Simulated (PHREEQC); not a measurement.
## Ultrapure water in contact with air or piping: an equilibrium model

Model water analysis in mg/kgw, 25 °C, pH 6.25, pe -0.7:

```csv
constituent,mg/kgw
Na,0.0147
K,0.00638
Ca,0.0174
Mg,0.0067
Cl,0.0525
S(6) as SO4,0.0161
Alkalinity as HCO3,0.0234
Sr,2.95e-05
Fe(2),3.41e-05
Si as SiO2,0.000106
F,0.00103
Zn,0.00312
Mn(2),0.00321
```

Na is adjusted to close the charge balance.
Valence states are taken as typed.

Computed with PHREEQC (ion-association model, wateq4f.dat).

Problem. Give the saturation index SI = log(IAP/K) of Quartz (SiO2), Chalcedony (SiO2), before anything precipitates. Which could form?

Solution. Quartz -4.77; Chalcedony -5.20. All of them are undersaturated.

SiF6-2 is the database's only silicon fluoride. Fluoro complexes past AlF4- and FeF3 are missing from the database.
